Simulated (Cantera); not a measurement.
Input: 1 mol CHF₃, 0.038 mol CH₄, 0.11 mol H₂, at 1877 °C and 1.40 Pa.

Cantera equilibrium calculation (NASA polynomials, part measured and part estimated; ideal gas, pure solids and liquids). Candidate condensed phases: C, C₆H₆, C₇H₈, C₈H₁₈; 95 gas species. Rates play no part.

Base state: F 0.527, HF 0.460, CF₂ 0.00752, CF 0.00486, H 0.000803, C₃ 6.12e-5, C 4.39e-5 (mole fractions); condensed: C(graphite).

Q: What changes in the equilibrium state with this change: CHF₃ replaced by CH₃Cl?

A: 
```
species             before  after
----------------  --------  -----
H                 0.000803  0.503
H₂                 5.07e-7  0.199
Cl                       0  0.194
F                    0.527      0
HF                   0.460      0
HCl                      0  0.105
CF₂                0.00752      0
CF                 0.00486      0
C(graphite), mol      1.00   1.03
```

Q: What changes in the equilibrium state with this change: temperature from 1877 °C to 1500 °C?

A: 
```
species            before    after
----------------  -------  -------
HF                  0.460    0.604
F                   0.527    0.224
CF₂               0.00752   0.0965
CF₄               6.36e-7   0.0739
C₃                6.12e-5  3.54e-9
C                 4.39e-5  8.70e-9
C(graphite), mol     1.00    0.648
```
Gases not in the tables: C₂F₆ and larger saturated fluorocarbons.

Q: What changes in the equilibrium state with this change: H₂ from 0.11 to 2.8 mol?

A: 
```json
[
 {"species": "HF", "before": "0.460", "after": "0.495"},
 {"species": "H", "before": "0.000803", "after": "0.386"},
 {"species": "H₂", "before": "5.07e-7", "after": "0.117"},
 {"species": "F", "before": "0.527", "after": "0.00118"},
 {"species": "C₂H₂ (acetylene)", "before": "<1e-9", "after": "0.000227"},
 {"species": "CF₂", "before": "0.00752", "after": "3.77e-8"},
 {"species": "C₂H", "before": "4.67e-8", "after": "2.25e-5"},
 {"species": "CF", "before": "0.00486", "after": "1.09e-5"},
 {"species": "C(graphite), mol", "before": "1.00", "after": "1.03"}
]
```
